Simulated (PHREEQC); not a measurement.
Predominance of Mn at 25 °C: total Mn 5e-05 mol/kgw, in an inert sodium salt; pH is set by adding NaOH or an inert acid, and the ionic strength runs from 0.010 to 0.15 mol/kgw over the map. No CO2 enters from the air. The second axis is pe, inside the stability field of water, with full redox equilibrium. Solids allowed: Pyrochroite, Pyrolusite, Manganite, Hausmannite, Bixbyite. Others were left out.  Each point names the form that holds most of the Mn.

The numbers come from PHREEQC with the ion-association model, wateq4f.dat.

### Question
Which form predominates at each of these points? (1) pH 12, pe 1 (Eh 0.06 V); (2) pH 13, pe -11 (Eh -0.65 V); (3) pH 12, pe -3 (Eh -0.18 V).

### Answer
(1) Hausmannite (solid); (2) Pyrochroite (solid); (3) Hausmannite (solid).

Phases and species missing from the database can't appear, and slow reactions may keep a real system off this map.
